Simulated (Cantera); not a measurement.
A freely propagating, adiabatic, planar premixed flame of C2H4 : O2 : N2 = 1 : 4.11 : 16.4 (molar parts), equivalence ratio 0.73, unburnt at 425 K and 3750 Torr; mixture-averaged transport, grid criteria slope 0.08 and curve 0.16, no radiation.

Model: GRI-Mech 3.0 (53 species, 325 reactions), integrated in Cantera. GRI-Mech 3.0 was tuned for natural gas; its chemistry of ethylene as a main component is partial and can be far from experiment. Burning velocities carry a grid error of a few per cent, more on coarse grids.

Q: How do the results move with these cheaper or finer settings: unity-Lewis-number transport; multicomponent transport; multicomponent+Soret transport; grid criteria slope 0.5, curve 1; grid criteria slope 0.25, curve 0.5; grid criteria slope 0.03, curve 0.06?

A: 
```tsv
setting	laminar burning velocity	thermal thickness	peak x(CH2CO)	peak x(O)	grid points
as above	53.0 cm/s	0.0897 mm	0.00203	0.00272	136
unity-Lewis-number transport	48.0 cm/s	0.0895 mm	0.00164	0.00297	130
multicomponent transport	53.4 cm/s	0.0905 mm	0.00204	0.00273	136
multicomponent+Soret transport	52.9 cm/s	0.0908 mm	0.00206	0.00274	136
grid criteria slope 0.5, curve 1	58.2 cm/s	0.103 mm	0.00193	0.00277	32
grid criteria slope 0.25, curve 0.5	54.7 cm/s	0.0935 mm	0.00200	0.00275	54
grid criteria slope 0.03, curve 0.06	51.9 cm/s	0.0889 mm	0.00203	0.00268	327
```
The base run took around 10 core-seconds (rough).
Unity Lewis numbers drop preferential diffusion, which matters most where H2 and H carry the flame; Soret adds thermal diffusion.
